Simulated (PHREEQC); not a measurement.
Part of a PHREEQC output (ion-association model, wateq4f.dat) (species under 1e-09 mol/kgw left out):

```
Initial solution 1.

-----------------------------Solution composition------------------------------

	Elements           Molality       Moles

	Cl                6.000e-02   6.000e-02
	K                 4.400e-02   4.400e-02
	Ni                8.000e-03   8.000e-03

----------------------------Description of solution----------------------------

                                       pH  =   6.244      Charge balance
                                       pe  =   4.000
                        Activity of water  =   0.998
                 Ionic strength (mol/kgw)  =   6.688e-02
                       Mass of water (kg)  =   1.000e+00
                 Total alkalinity (eq/kg)  =   6.555e-15
                       Temperature (°C)  =  20.00
                  Electrical balance (eq)  =   1.110e-12
 Percent error, 100*(Cat-|An|)/(Cat+|An|)  =   0.00
                               Iterations  =   4
                                  Total H  = 1.110124e+02
                                  Total O  = 5.550622e+01

----------------------------Distribution of species----------------------------

                                               Log       Log       Log    mole V
   Species          Molality    Activity  Molality  Activity     Gamma  cm³/mol

   H+              6.770e-07   5.707e-07    -6.169    -6.244    -0.074      0.00
   OH-             1.498e-08   1.187e-08    -7.825    -7.925    -0.101     (0)
   H2O             5.551e+01   9.981e-01     1.744    -0.001     0.000     18.05
Cl            6.000e-02
   Cl-             5.941e-02   4.721e-02    -1.226    -1.326    -0.100     (0)
   NiCl+           4.636e-04   3.736e-04    -3.334    -3.428    -0.094     (0)
   NiCl2           6.305e-05   6.403e-05    -4.200    -4.194     0.007     (0)
K             4.400e-02
   K+              4.400e-02   3.496e-02    -1.357    -1.456    -0.100     (0)
Ni            8.000e-03
   Ni+2            7.473e-03   3.151e-03    -2.127    -2.502    -0.375     (0)
   NiCl+           4.636e-04   3.736e-04    -3.334    -3.428    -0.094     (0)
   NiCl2           6.305e-05   6.403e-05    -4.200    -4.194     0.007     (0)
   NiOH+           6.602e-07   5.320e-07    -6.180    -6.274    -0.094     (0)

------------------------------Saturation indices-------------------------------

  Phase               SI** log IAP   log K(293 K,   1 atm)

  Bunsenite        -2.76      9.98   12.75  NiO
  H2(g)           -20.49    -23.62   -3.13  H2
  H2O(g)           -1.64     -0.00    1.64  H2O
  Ni(OH)2          -0.44      9.98   10.42  Ni(OH)2
  O2(g)           -43.94    -46.79   -2.85  O2

**For a gas, SI = log10(fugacity). Fugacity = pressure * phi / 1 atm.
  For ideal gases, phi = 1.
```

Q: What share of the Ni does its main species hold, and what mean charge does dissolved Ni carry?

A: Ni+2 holds 93 % of the Ni; over all its species the charge per Ni is 1.93.

This is a speciation only: nothing precipitates in the calculation. Rows of some solids may be left out of the saturation table. The pe isn't typed and stays at its default of 4, so the indices of metals, sulfur and redox gases mean little.
